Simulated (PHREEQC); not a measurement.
PHREEQC input (ion-association model, phreeqc.dat):

```
SOLUTION 1
  temp 25
  units mol/kgw
  pH 7 charge
  F 0.05171
  N(-3) 0.01531
  Si 0.0075
  S(6) 0.089
END
```

Output (species under 1e-12 mol/kgw left out):

```
Initial solution 1.

-----------------------------Solution composition------------------------------

	Elements           Molality       Moles

	F                 5.171e-02   5.171e-02
	N(-3)             1.531e-02   1.531e-02
	S(6)              8.900e-02   8.900e-02
	Si                7.500e-03   7.500e-03

----------------------------Description of solution----------------------------

                                       pH  =   1.058      Charge balance
                                       pe  =   4.000
    Specific Conductance (µS/cm,  25°C)  = 36239
                        Density (g/cm³)  =   1.00340
                               Volume (L)  =   1.00680
                        Activity of water  =   0.996
                 Ionic strength (mol/kgw)  =   1.486e-01
                       Mass of water (kg)  =   1.000e+00
                 Total alkalinity (eq/kg)  =  -2.144e-01
                       Temperature (°C)  =  25.00
                  Electrical balance (eq)  =  -2.322e-12
 Percent error, 100*(Cat-|An|)/(Cat+|An|)  =  -0.00
                               Iterations  =  13
                                  Total H  = 1.112605e+02
                                  Total O  = 5.586342e+01

----------------------------Distribution of species----------------------------

                                               Log       Log       Log    mole V
   Species          Molality    Activity  Molality  Activity     Gamma  cm³/mol

   H+              1.082e-01   8.755e-02    -0.966    -1.058    -0.092      0.00
   H2O             5.551e+01   9.961e-01     1.744    -0.002     0.000     18.07
F             5.171e-02
   HF              8.411e-03   8.704e-03    -2.075    -2.060     0.015     12.50
   SiF6-2          7.200e-03   2.376e-03    -2.143    -2.624    -0.482     43.91
   F-              9.072e-05   6.629e-05    -4.042    -4.179    -0.136     -0.98
   HF2-            2.913e-06   2.214e-06    -5.536    -5.655    -0.119     22.39
N(-3)         1.531e-02
   NH4+            1.425e-02   1.011e-02    -1.846    -1.995    -0.149     18.21
   NH4SO4-         1.056e-03   8.024e-04    -2.976    -3.096    -0.119     38.30
   NH3             6.358e-11   6.579e-11   -10.197   -10.182     0.015     24.42
S(6)          8.900e-02
   HSO4-           6.901e-02   5.245e-02    -1.161    -1.280    -0.119     40.60
   SO4-2           1.893e-02   6.162e-03    -1.723    -2.210    -0.487     15.85
   NH4SO4-         1.056e-03   8.024e-04    -2.976    -3.096    -0.119     38.30
Si            7.500e-03
   SiF6-2          7.200e-03   2.376e-03    -2.143    -2.624    -0.482     43.91
   H4SiO4          2.996e-04   3.100e-04    -3.523    -3.509     0.015     52.08

------------------------------Saturation indices-------------------------------

  Phase               SI** log IAP   log K(298 K,   1 atm)

  Chalcedony        0.05     -3.51   -3.55  SiO2
  H2(g)           -10.16    -13.27   -3.10  H2
  H2O(g)           -1.50     -0.00    1.50  H2O
  NH3(g)          -11.98    -10.18    1.80  NH3
  O2(g)           -62.96    -65.85   -2.89  O2
  Quartz            0.48     -3.51   -3.98  SiO2
  SiO2(a)          -0.79     -3.51   -2.71  SiO2

**For a gas, SI = log10(fugacity). Fugacity = pressure * phi / 1 atm.
  For ideal gases, phi = 1.
```

Precipitation was switched off in this run. Saturation is exceeded, for instance for Quartz (slow to form); the values hold only as long as no solid forms. Species that the database lacks are ignored. SiF6-2 is the database's only silicon fluoride. Rows of some solids may be left out of the saturation table. The pe isn't typed and stays at its default of 4, so the indices of metals, sulfur and redox gases mean little. The printed conductance leaves out ions that have no diffusion coefficient in the database.
